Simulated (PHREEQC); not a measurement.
Predominance of Mn at 25 °C: total Mn 5e-07 mol/kgw, in an inert sodium salt; pH is set by adding NaOH or an inert acid, and the ionic strength runs from 0.0010 to 0.53 mol/kgw over the map. No CO2 enters from the air. The second axis is log10 of total C(4) in mol/kgw; Mn is present as Mn(2), closed to oxygen. Solids allowed: Rhodochrosite, Pyrochroite. Others were left out.  Each point names the form that holds most of the Mn.

The numbers come from PHREEQC with the ion-association model, wateq4f.dat.

```
log total C(4) | pH from 4 to 13 in steps of 0.56
    -1 | aaaafffbbbbbbbbcd
  -1.5 | aaaaaafbbbbbbbbcd
    -2 | aaaaaaabbbbbbbbcd
  -2.5 | aaaaaaaabbbbbbbcd
    -3 | aaaaaaaaabbbbbccd
  -3.5 | aaaaaaaaaabbbbccd
    -4 | aaaaaaaaaabbbeccd
  -4.5 | aaaaaaaaaaaabeccd
    -5 | aaaaaaaaaaaaecccd
  -5.5 | aaaaaaaaaaaaecccd
    -6 | aaaaaaaaaaaaecccd
  -6.5 | aaaaaaaaaaaaecccd
    -7 | aaaaaaaaaaaaecccd
```

Key: a = Mn+2, b = MnCO3 (aq), c = Pyrochroite (solid), d = Mn(OH)3-, e = MnOH+, f = MnHCO3+.

Phases and species missing from the database can't appear, and slow reactions may keep a real system off this map.
